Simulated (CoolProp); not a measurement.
A single-stage vapour-compression cycle with the fluid: evaporating at 272.15 K (dew point), condensing at 303.15 K (bubble point), superheat 0 K, subcooling 0 K, compressor efficiency 0.7, no pressure losses. The same conditions are run with several fluids, on thermodynamics alone (safety and materials aside).

Computed with CoolProp (reference Helmholtz-energy equation of state of each fluid (hydrogen sulfide: Lemmon 2006; R1234yf: Lemmon 2022; isobutane: Bücker 2006; propylene: Lemmon 2013; C3F8 (R218): Lemmon 2006; trans-2-butene: Lemmon 2005)).

```csv
fluid,cooling COP,pressure ratio,discharge temperature (K),refrigerating effect (kJ/kg),volumetric capacity (kJ/m³)
hydrogen sulfide,5.23,2.27,353.8,397,6750
R1234yf,5.07,2.57,307.7,122,2080
isobutane,5.34,2.67,309.2,282,1160
propylene,5.17,2.30,319.4,299,3590
C3F8 (R218),4.38,2.47,303.2,55.4,2130
trans-2-butene,5.49,2.90,315.3,336,818
```

The compression ends wet for: C3F8 (R218).
